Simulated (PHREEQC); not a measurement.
PHREEQC input (ion-association model, phreeqc.dat):

```
SOLUTION 1
  temp 70
  units mmol/kgw
  pH 7 charge
  F 18.069
  Na 0.069
  P 0.45
END
```

Output (species under 1e-12 mol/kgw left out):

```
Initial solution 1.

-----------------------------Solution composition------------------------------

	Elements           Molality       Moles

	F                 1.807e-02   1.807e-02
	Na                6.900e-05   6.900e-05
	P                 4.500e-04   4.500e-04

----------------------------Description of solution----------------------------

                                       pH  =   2.642      Charge balance
                                       pe  =   4.000
    Specific Conductance (µS/cm,  70°C)  = 2047
                        Density (g/cm³)  =   0.97793
                               Volume (L)  =   1.02298
                        Activity of water  =   1.000
                 Ionic strength (mol/kgw)  =   2.479e-03
                       Mass of water (kg)  =   1.000e+00
                 Total alkalinity (eq/kg)  =  -1.845e-02
                       Temperature (°C)  =  70.00
                  Electrical balance (eq)  =   5.088e-13
 Percent error, 100*(Cat-|An|)/(Cat+|An|)  =   0.00
                               Iterations  =   9
                                  Total H  = 1.110318e+02
                                  Total O  = 5.550802e+01

----------------------------Distribution of species----------------------------

                                               Log       Log       Log    mole V
   Species          Molality    Activity  Molality  Activity     Gamma  cm³/mol

   H+              2.410e-03   2.280e-03    -2.618    -2.642    -0.024      0.00
   OH-             7.526e-11   7.084e-11   -10.123   -10.150    -0.026     -4.21
   H2O             5.551e+01   9.996e-01     1.744    -0.000     0.000     18.43
F             1.807e-02
   HF              1.575e-02   1.576e-02    -1.803    -1.803     0.000     13.74
   F-              2.039e-03   1.920e-03    -2.691    -2.717    -0.026     -2.16
   HF2-            1.405e-04   1.324e-04    -3.852    -3.878    -0.026     22.51
   NaF             7.171e-08   7.175e-08    -7.144    -7.144     0.000      8.31
Na            6.900e-05
   Na+             6.893e-05   6.495e-05    -4.162    -4.187    -0.026     -0.06
   NaF             7.171e-08   7.175e-08    -7.144    -7.144     0.000      8.31
   NaHPO4-         1.285e-12   1.211e-12   -11.891   -11.917    -0.025     32.44
P             4.500e-04
   H2PO4-          2.992e-04   2.821e-04    -3.524    -3.550    -0.025     31.80
   H3PO4           1.508e-04   1.509e-04    -3.822    -3.821     0.000     48.89
   HPO4-2          1.211e-08   9.565e-09    -7.917    -8.019    -0.103      3.87
   NaHPO4-         1.285e-12   1.211e-12   -11.891   -11.917    -0.025     32.44

------------------------------Saturation indices-------------------------------

  Phase               SI** log IAP   log K(343 K,   1 atm)

  H2(g)           -13.47    -16.60   -3.14  H2
  H2O(g)           -0.52     -0.00    0.51  H2O
  O2(g)           -43.47    -46.56   -3.09  O2

**For a gas, SI = log10(fugacity). Fugacity = pressure * phi / 1 atm.
  For ideal gases, phi = 1.
```

Precipitation was switched off in this run. Species that the database lacks are ignored. Away from 25 °C the constants follow the database's enthalpies or fits; those with neither stay at their 25 °C values. Rows of some solids may be left out of the saturation table. The pe isn't typed and stays at its default of 4, so the indices of metals, sulfur and redox gases mean little. The printed conductance leaves out ions that have no diffusion coefficient in the database. Solids whose constants lack an enthalpy keep their 25 °C log K in the table.
